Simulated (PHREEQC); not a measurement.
Model water analysis in mmol/kgw, 20 °C, pH 3.86:

```
constituent  mmol/kgw
-----------  --------
Na               57.9
K                2.65
Ca               4.19
Mg               4.63
Cl               18.5
S(6)             29.6
Br              0.811
```

Valence states are taken as typed.

Model: Pitzer model, pitzer.dat, run in PHREEQC.

Question: Give the saturation index SI = log(IAP/K) of Hexahydrite (MgSO4:6H2O), Mirabilite (Na2SO4:10H2O), Halite (NaCl), before anything precipitates. Which could form?

Answer: Hexahydrite -3.39; Mirabilite -3.31; Halite -4.78. All of them are undersaturated. (pH 3.86.)
